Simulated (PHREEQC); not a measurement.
Part of a PHREEQC output (ion-association model, phreeqc.dat) (species under 1e-09 mol/kgw left out):

```
Initial solution 1.

-----------------------------Solution composition------------------------------

	Elements           Molality       Moles

	C(4)              3.900e-03   3.900e-03
	Cl                1.400e-04   1.400e-04
	Na                6.800e-02   6.800e-02
	Tma               1.400e-04   1.400e-04

----------------------------Description of solution----------------------------

                                       pH  =  11.919      Charge balance
                                       pe  =   4.000
    Specific Conductance (µS/cm,  50°C)  = 21331
                        Density (g/cm³)  =   0.99318
                               Volume (L)  =   1.00973
                        Activity of water  =   0.998
                 Ionic strength (mol/kgw)  =   6.720e-02
                       Mass of water (kg)  =   1.000e+00
                 Total alkalinity (eq/kg)  =   6.800e-02
                       Total CO2 (mol/kg)  =   3.900e-03
                       Temperature (°C)  =  50.00
                           Pressure (atm)  = 50.00
                  Electrical balance (eq)  =   1.010e-14
 Percent error, 100*(Cat-|An|)/(Cat+|An|)  =   0.00
                               Iterations  =  11
                                  Total H  = 1.110727e+02
                                  Total O  = 5.557813e+01

----------------------------Distribution of species----------------------------

                                               Log       Log       Log    mole V
   Species          Molality    Activity  Molality  Activity     Gamma  cm³/mol

   OH-             6.021e-02   4.715e-02    -1.220    -1.326    -0.106     -3.51
   H2O             5.551e+01   9.978e-01     1.744    -0.001     0.000     18.20
C(4)          3.900e-03
   NaCO3-          2.411e-03   1.919e-03    -2.618    -2.717    -0.099      1.04
   CO3-2           1.476e-03   6.191e-04    -2.831    -3.208    -0.377     -3.82
   HCO3-           1.311e-05   1.055e-05    -4.882    -4.977    -0.094     26.16
   NaHCO3          2.815e-07   2.859e-07    -6.551    -6.544     0.007      1.80
Cl            1.400e-04
   Cl-             1.400e-04   1.102e-04    -3.854    -3.958    -0.104     18.51
Na            6.800e-02
   Na+             6.559e-02   5.249e-02    -1.183    -1.280    -0.097     -0.08
   NaCO3-          2.411e-03   1.919e-03    -2.618    -2.717    -0.099      1.04
   NaHCO3          2.815e-07   2.859e-07    -6.551    -6.544     0.007      1.80
Tma           1.400e-04
   Tma+            1.400e-04   1.105e-04    -3.854    -3.957    -0.103     (0)

------------------------------Saturation indices-------------------------------

  Phase               SI** log IAP   log K(323 K,  50 atm)

  CO2(g)           -8.89    -10.63   -1.74  CO2
  H2(g)           -31.95    -35.11   -3.16  H2
  H2O(g)           -0.90     -0.00    0.90  H2O
  Halite           -6.83     -5.24    1.60  NaCl
  O2(g)           -11.70    -14.76   -3.06  O2

**For a gas, SI = log10(fugacity). Fugacity = pressure * phi / 1 atm.
  For ideal gases, phi = 1.
```

Q: What share of the C does its main species hold, and what mean charge does dissolved C carry?

A: NaCO3- holds 62 % of the C; over all its species the charge per C is -1.38.

Precipitation was switched off in this run. Complexes and solids missing from the database can't appear. Under pressure, the constants of complexes without a molar volume in the database are unreliable. (CH3)4N+ isn't in the database: it is added as a free cation with an ion size of 4 Å. Constants without temperature data keep their 25 °C values here. Rows of some solids may be left out of the saturation table. The pe isn't typed and stays at its default of 4, so the indices of metals, sulfur and redox gases mean little. Solids whose constants lack an enthalpy keep their 25 °C log K in the table. Solids without a molar volume get a wrong pressure term in the table.
